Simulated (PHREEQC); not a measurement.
## Brine (model solution)

Consider water at 25 °C with 0.09 mol CaCl2 and 2.8 mol MgCl2 per kg of water. Closed to the air; pH follows from the charge balance.

Model: Pitzer model, pitzer.dat, run in PHREEQC.

Problem. Give the saturation index SI = log(IAP/K) of Bischofite (MgCl2:6H2O), MgCl2_4H2O (MgCl2:4H2O), before anything precipitates. Which could form?

Solution. Bischofite -2.45; MgCl2_4H2O -4.57. All of them are undersaturated.

A positive SI says that a solid can form, not how fast.
